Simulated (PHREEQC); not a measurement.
Part of a PHREEQC output (ion-association model, wateq4f.dat) (species under 1e-09 mol/kgw left out):

```
Initial solution 1.

-----------------------------Solution composition------------------------------

	Elements           Molality       Moles

	C(4)              1.624e-02   1.624e-02  Equilibrium with CO2(g)
	K                 1.600e-02   1.600e-02

----------------------------Description of solution----------------------------

                                       pH  =   7.966      Charge balance
                                       pe  =   4.000
                        Activity of water  =   0.999
                 Ionic strength (mol/kgw)  =   1.610e-02
                       Mass of water (kg)  =   1.000e+00
                 Total alkalinity (eq/kg)  =   1.600e-02
                       Total CO2 (mol/kg)  =   1.624e-02
                       Temperature (°C)  =  25.00
                  Electrical balance (eq)  =   1.728e-16
 Percent error, 100*(Cat-|An|)/(Cat+|An|)  =   0.00
                               Iterations  =   6
                                  Total H  = 1.110282e+02
                                  Total O  = 5.555460e+01

----------------------------Distribution of species----------------------------

                                               Log       Log       Log    mole V
   Species          Molality    Activity  Molality  Activity     Gamma  cm³/mol

   OH-             1.053e-06   9.250e-07    -5.977    -6.034    -0.056     (0)
   H+              1.205e-08   1.082e-08    -7.919    -7.966    -0.047      0.00
   H2O             5.551e+01   9.995e-01     1.744    -0.000     0.000     18.07
C(4)          1.624e-02
   HCO3-           1.580e-02   1.399e-02    -1.801    -1.854    -0.053     (0)
   CO2             3.392e-04   3.405e-04    -3.470    -3.468     0.002     (0)
   CO3-2           9.868e-05   6.067e-05    -4.006    -4.217    -0.211     (0)
K             1.600e-02
   K+              1.600e-02   1.406e-02    -1.796    -1.852    -0.056     (0)

------------------------------Saturation indices-------------------------------

  Phase               SI** log IAP   log K(298 K,   1 atm)

  CO2(g)           -2.00     -3.47   -1.47  CO2
  H2(g)           -23.93    -27.08   -3.15  H2
  H2O(g)           -1.51     -0.00    1.51  H2O
  O2(g)           -35.32    -38.22   -2.89  O2

**For a gas, SI = log10(fugacity). Fugacity = pressure * phi / 1 atm.
  For ideal gases, phi = 1.
```

Q: What share of the C does its main species hold, and what mean charge does dissolved C carry?

A: HCO3- holds 97 % of the C; over all its species the charge per C is -0.99.

No solid was allowed to form. Rows of some solids may be left out of the saturation table. The pe isn't typed and stays at its default of 4, so the indices of metals, sulfur and redox gases mean little.
